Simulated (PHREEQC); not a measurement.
Consider water at 45 °C with 160 mmol/kgw HCl, 16 mmol/kgw FeCl3, 0.28 mmol/kgw MnSO4 and 17 mmol/kgw KOH. Closed to the air; pH follows from the charge balance.

Equilibrium calculation in PHREEQC: ion-association model, wateq4f.dat.

Give the saturation index SI = log(IAP/K) of Hematite (Fe2O3), Goethite (FeOOH), before anything precipitates. Which could form?

Hematite +4.32; Goethite +1.11. Supersaturated: Hematite, Goethite. (pH 0.95.)

Away from 25 °C the constants follow the database's enthalpies or fits; those with neither stay at their 25 °C values.
